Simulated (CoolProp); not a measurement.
The fluid at 384.54 K and 0.873 MPa flows at 0.054 m/s in a round tube of 2 mm bore and 1.5 µm roughness, fully developed (64/Re and Nu = 3.66 if laminar; Colebrook and Gnielinski if turbulent). The same conditions are run with several fluids, on thermodynamics alone (safety and materials aside).

Computed with CoolProp (reference Helmholtz-energy equation of state of each fluid (normal hydrogen: Leachman 2009; sulfur hexafluoride: Guder 2009; CH2F2 (R32): Tillner-Roth 1997; CHF3 (R23): Penoncello 2003; R404A: Lemmon 2003)). Blends and air are pseudo-pure fits.

### Question
Rank normal hydrogen, sulfur hexafluoride, CH2F2 (R32), CHF3 (R23), R404A by Reynolds number, highest first.

### Answer
sulfur hexafluoride (232), R404A (194), CHF3 (R23) (112), CH2F2 (R32) (93.4), normal hydrogen (5.58)

| fluid | Darcy friction factor | pressure drop (Pa/m) | heat-transfer coefficient (W/(m² K)) | mass flow (kg/h) |
|---|---|---|---|---|
| normal hydrogen | 11.5 | 4.59 | 413 | 0.000335 |
| sulfur hexafluoride | 0.276 | 8.36 | 36.8 | 0.0254 |
| CH2F2 (R32) | 0.685 | 7.41 | 40.8 | 0.00907 |
| CHF3 (R23) | 0.569 | 8.15 | 35.1 | 0.0120 |
| R404A | 0.329 | 6.80 | 37.7 | 0.0173 |

Transport values come from each fluid's own correlations; those of CH2F2 (R32) are estimates that may be off by 10 % or more.
